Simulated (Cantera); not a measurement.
Feed: 1 mol Fe, 19 mol CO, 1.9 mol NH₃, held at 2000 K and 1730 Torr.

These are equilibrium values from Cantera (NASA tables, ideal gas, pure condensed phases), not measurements of a reactor. Candidate condensed phases: C, C₆H₆, C₇H₈, C₈H₁₈, Fe, Fe(CO)₅, FeO, Fe(OH)₂, Fe(OH)₃, Fe₂O₃, Fe₃O₄, H₂O; 140 gas species. Equilibrium is a limit: real reactors are often held back by kinetics, nucleation or transport.

Base state: CO 0.833, H₂ 0.125, N₂ 0.0415, H 0.000378, HCN 0.000256, CO₂ 0.000169, Fe 0.000159, H₂O 0.000116 (mole fractions); condensed: Fe(l).

Task: What changes in the equilibrium state with this change: temperature from 2000 K to 900 K?

Result: 
```csv
species,before,after
CO₂,0.000169,0.520
CO,0.833,0.201
H₂O,0.000116,0.106
N₂,0.0415,0.0712
H₂,0.125,0.0945
Fe,0.000159,<1e-9
H,0.000378,<1e-9
HNC,1.45e-5,<1e-9
HCN,0.000256,7.16e-8
CH₄,3.65e-6,0.00641
"Fe(l), mol",0.996,0
"C(graphite), mol",0,9.28
"FeO(s), mol",0,1.00
```
The tables' stoichiometric FeO is somewhat more stable than real wüstite, so its field is too wide. FeO: taken at fixed stoichiometry.
